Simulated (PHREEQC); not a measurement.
Part of a PHREEQC output (Pitzer model, pitzer.dat) (species under 1e-09 mol/kgw left out):

```
Initial solution 1.

-----------------------------Solution composition------------------------------

	Elements           Molality       Moles

	S(6)              4.800e-01   4.800e-01

----------------------------Description of solution----------------------------

                                       pH  =   0.374      Charge balance
                                       pe  =   4.000
    Specific Conductance (µS/cm,  70°C)  = 311477
                        Density (g/cm³)  =   1.00477
                               Volume (L)  =   1.04211
                        Activity of water  =   0.983
                 Ionic strength (mol/kgw)  =   5.599e-01
                       Mass of water (kg)  =   1.000e+00
                 Total alkalinity (eq/kg)  =  -9.600e-01
                       Temperature (°C)  =  70.00
                  Electrical balance (eq)  =   6.483e-10
 Percent error, 100*(Cat-|An|)/(Cat+|An|)  =   0.00
                               Iterations  =  20
                         Gamma iterations  =   5
                      Osmotic coefficient  =   0.96038
                         Density of water  =   0.97776
                                  Total H  = 1.119724e+02
                                  Total O  = 5.742622e+01

----------------------------Distribution of species----------------------------

                                                    MacInnes  MacInnes
                                MacInnes       Log       Log       Log    mole V
   Species          Molality    Activity  Molality  Activity     Gamma  cm³/mol

   H+              5.199e-01   4.226e-01    -0.284    -0.374    -0.090      0.00
   H2O             5.551e+01   9.828e-01     1.744    -0.008     0.000     18.43
S(6)          4.800e-01
   HSO4-           4.401e-01   3.219e-01    -0.356    -0.492    -0.136     42.32
   SO4-2           3.993e-02   2.102e-03    -1.399    -2.677    -1.279     18.51

------------------------------Saturation indices-------------------------------

  Phase               SI** log IAP   log K(343 K,   1 atm)

  H2O(g)           -0.52     -0.01    0.51  H2O

**For a gas, SI = log10(fugacity). Fugacity = pressure * phi / 1 atm.
  For ideal gases, phi = 1.
```

Problem. What share of the S does its main species hold, and what mean charge does dissolved S carry?

Solution. HSO4- holds 92 % of the S; over all its species the charge per S is -1.08.

Precipitation was switched off in this run. Complexes and solids missing from the database can't appear. At this temperature some constants are extrapolated from 25 °C, and those without enthalpy data are left unchanged. Rows of some solids may be left out of the saturation table. The pe isn't typed and stays at its default of 4, so the indices of metals, sulfur and redox gases mean little. Solids whose constants lack an enthalpy keep their 25 °C log K in the table.
